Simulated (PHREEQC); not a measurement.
PHREEQC input (Pitzer model, pitzer.dat):

```
SOLUTION 1
  temp 20
  units mol/kgw
  pH 7 charge
  Cl 0.086
  Ca 0.043
  S(6) 0.0018
  K 0.0036
END
```

Output (species under 1e-10 mol/kgw left out):

```
Initial solution 1.

-----------------------------Solution composition------------------------------

	Elements           Molality       Moles

	Ca                4.300e-02   4.300e-02
	Cl                8.600e-02   8.600e-02
	K                 3.600e-03   3.600e-03
	S(6)              1.800e-03   1.800e-03

----------------------------Description of solution----------------------------

                                       pH  =   7.036      Charge balance
                                       pe  =   4.000
    Specific Conductance (µS/cm,  20°C)  = 8158
                        Density (g/cm³)  =   1.00240
                               Volume (L)  =   1.00268
                        Activity of water  =   0.998
                 Ionic strength (mol/kgw)  =   1.344e-01
                       Mass of water (kg)  =   1.000e+00
                 Total alkalinity (eq/kg)  =   3.488e-17
                       Temperature (°C)  =  20.00
                  Electrical balance (eq)  =  -2.986e-13
 Percent error, 100*(Cat-|An|)/(Cat+|An|)  =  -0.00
                               Iterations  =   6
                         Gamma iterations  =   3
                      Osmotic coefficient  =   0.86234
                         Density of water  =   0.99820
                                  Total H  = 1.110124e+02
                                  Total O  = 5.551342e+01

----------------------------Distribution of species----------------------------

                                                    MacInnes  MacInnes
                                MacInnes       Log       Log       Log    mole V
   Species          Molality    Activity  Molality  Activity     Gamma  cm³/mol

   OH-             1.197e-07   7.416e-08    -6.922    -7.130    -0.208     -3.88
   H+              1.167e-07   9.211e-08    -6.933    -7.036    -0.103      0.00
   H2O             5.551e+01   9.979e-01     1.744    -0.001     0.000     18.05
Ca            4.300e-02
   Ca+2            4.300e-02   1.537e-02    -1.367    -1.813    -0.447    -17.44
Cl            8.600e-02
   Cl-             8.600e-02   6.425e-02    -1.066    -1.192    -0.127     18.21
K             3.600e-03
   K+              3.600e-03   2.732e-03    -2.444    -2.563    -0.120      9.10
S(6)          1.800e-03
   SO4-2           1.800e-03   3.051e-04    -2.745    -3.516    -0.771     15.44
   HSO4-           2.976e-09   2.332e-09    -8.526    -8.632    -0.106     40.20

------------------------------Saturation indices-------------------------------

  Phase               SI** log IAP   log K(293 K,   1 atm)

  Arcanite         -6.69     -8.64   -1.95  K2SO4
  Goergeyite       -5.63    -35.29  -29.66  K2Ca5(SO4)6H2O
  Gypsum           -0.73     -5.33   -4.60  CaSO4:2H2O
  H2O(g)           -1.63     -0.00    1.63  H2O
  Misenite        -76.53    -87.33  -10.81  K8H6(SO4)7
  Portlandite     -10.88    -16.07   -5.19  Ca(OH)2
  Sylvite          -4.60     -3.76    0.84  KCl
  Syngenite        -7.64    -13.97   -6.33  K2Ca(SO4)2:H2O

**For a gas, SI = log10(fugacity). Fugacity = pressure * phi / 1 atm.
  For ideal gases, phi = 1.
```

This is a speciation only: nothing precipitates in the calculation. Rows of some solids may be left out of the saturation table. The pe isn't typed and stays at its default of 4, so the indices of metals, sulfur and redox gases mean little.
